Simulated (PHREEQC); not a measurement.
Part of a PHREEQC output (Pitzer model, pitzer.dat) (species under 1e-09 mol/kgw left out):

```
Initial solution 1.

-----------------------------Solution composition------------------------------

	Elements           Molality       Moles

	Mn                1.100e-01   1.100e-01
	S(6)              1.164e-01   1.164e-01

----------------------------Description of solution----------------------------

                                       pH  =   2.494      Charge balance
                                       pe  =   4.000
    Specific Conductance (µS/cm,  25°C)  = 16583
                        Density (g/cm³)  =   1.01384
                               Volume (L)  =   1.00335
                        Activity of water  =   0.998
                 Ionic strength (mol/kgw)  =   4.436e-01
                       Mass of water (kg)  =   1.000e+00
                 Total alkalinity (eq/kg)  =  -1.280e-02
                       Temperature (°C)  =  25.00
                  Electrical balance (eq)  =   1.253e-11
 Percent error, 100*(Cat-|An|)/(Cat+|An|)  =   0.00
                               Iterations  =  11
                         Gamma iterations  =   3
                      Osmotic coefficient  =   0.58339
                         Density of water  =   0.99704
                                  Total H  = 1.110252e+02
                                  Total O  = 5.597182e+01

----------------------------Distribution of species----------------------------

                                                    MacInnes  MacInnes
                                MacInnes       Log       Log       Log    mole V
   Species          Molality    Activity  Molality  Activity     Gamma  cm³/mol

   H+              5.004e-03   3.208e-03    -2.301    -2.494    -0.193      0.00
   H2O             5.551e+01   9.976e-01     1.744    -0.001     0.000     18.07
Mn            1.100e-01
   Mn+2            1.100e-01   1.981e-02    -0.959    -1.703    -0.744    -16.78
S(6)          1.164e-01
   SO4-2           1.086e-01   1.341e-02    -0.964    -1.873    -0.908     17.59
   HSO4-           7.796e-03   4.098e-03    -2.108    -2.387    -0.279     40.84

------------------------------Saturation indices-------------------------------

  Phase               SI** log IAP   log K(298 K,   1 atm)

  H2O(g)           -1.50     -0.00    1.50  H2O

**For a gas, SI = log10(fugacity). Fugacity = pressure * phi / 1 atm.
  For ideal gases, phi = 1.
```

Problem. What share of the S does its main species hold, and what mean charge does dissolved S carry?

Solution. SO4-2 holds 93 % of the S; over all its species the charge per S is -1.93.

Precipitation was switched off in this run. Rows of some solids may be left out of the saturation table. The pe isn't typed and stays at its default of 4, so the indices of metals, sulfur and redox gases mean little.
